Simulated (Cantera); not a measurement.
A perfectly stirred reactor is fed with C2H4 : O2 : N2 = 0.0053 : 0.0027 : 1 (molar parts), at 9.87 atm; it is held at 1475 K, and followed from long to short residence time.

Detailed kinetics in Cantera: GRI-Mech 3.0 (53 species, 325 reactions). GRI-Mech 3.0 was tuned for natural gas; its chemistry of ethylene as a main component is partial and can be far from experiment. GRI-Mech 3.0 stops at C3 and has no aromatics, soot or wall deposition, so with more carbon than oxygen in the feed, carbon stays in small species such as C2H2 where larger ones or solid carbon would form.

### Question
What does this change do: C2H4 0.0053 to 0.037 parts?

### Answer
```tsv
quantity	before	after
x(C2H4) at τ = 4.70 s	6.52e-5	0.00244
x(O2) at τ = 4.70 s	1.87e-5	3.72e-6
x(CO2) at τ = 4.70 s	0.000406	5.27e-5
x(NO) at τ = 4.70 s	2.42e-9	8.31e-12
x(CH2CO) at τ = 4.70 s	8.54e-7	9.17e-7
x(C2H4) at τ = 20.0 ms	0.000480	0.00580
x(O2) at τ = 20.0 ms	0.000313	0.000132
x(CO2) at τ = 20.0 ms	0.000231	5.91e-5
x(NO) at τ = 20.0 ms	3.43e-8	1.08e-9
x(CH2CO) at τ = 20.0 ms	2.78e-5	6.89e-5
```

### Question
What does this change do: 0.01 parts H2O added?

### Answer
| quantity | before | after |
|---|---|---|
| x(C2H4) at τ = 4.70 s | 6.52e-5 | 7.26e-5 |
| x(O2) at τ = 4.70 s | 1.87e-5 | 1.69e-5 |
| x(CO2) at τ = 4.70 s | 0.000406 | 0.00139 |
| x(NO) at τ = 4.70 s | 2.42e-9 | 2.06e-9 |
| x(CH2CO) at τ = 4.70 s | 8.54e-7 | 1.10e-6 |
| x(C2H4) at τ = 20.0 ms | 0.000480 | 0.000461 |
| x(O2) at τ = 20.0 ms | 0.000313 | 0.000327 |
| x(CO2) at τ = 20.0 ms | 0.000231 | 0.000415 |
| x(NO) at τ = 20.0 ms | 3.43e-8 | 1.97e-8 |
| x(CH2CO) at τ = 20.0 ms | 2.78e-5 | 3.00e-5 |
